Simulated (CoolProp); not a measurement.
A single-stage vapour-compression cycle with the fluid: evaporating at 321.15 K (dew point), condensing at 367.15 K (bubble point), superheat 5 K, subcooling 8 K, compressor efficiency 0.8, no pressure losses. The same conditions are run with several fluids, on thermodynamics alone (safety and materials aside).

Computed with CoolProp (reference Helmholtz-energy equation of state of each fluid (CF3OCH3 (HFE-143m): Akasaka 2012; chlorine: Thol 2021; R1233zd(E): Akasaka 2022; R142b: Lemmon 2006; R141b: Lemmon 2006; n-perfluoropentane: Gao 2022)).

| fluid | cooling COP | pressure ratio | discharge temperature (K) | refrigerating effect (kJ/kg) | volumetric capacity (kJ/m³) |
|---|---|---|---|---|---|
| CF3OCH3 (HFE-143m) | 3.85 | 2.76 | 377.3 | 97.1 | 4890 |
| chlorine | 4.52 | 2.53 | 424.8 | 190 | 8050 |
| R1233zd(E) | 4.71 | [?] | 370.8 | [?] | 1940 |
| R142b | 4.49 | [?] | 376.3 | 135 | 3750 |
| R141b | 4.94 | 3.44 | 375.8 | 172 | 1350 |
| n-perfluoropentane | 3.85 | 3.50 | 367.2 | 45.9 | 1020 |

Q: Some entries are withheld; supply them.

A: 
- R1233zd(E), pressure ratio: 3.30
- R1233zd(E), refrigerating effect (kJ/kg): 134
- R142b, pressure ratio: 2.85

The compression ends wet for: n-perfluoropentane.
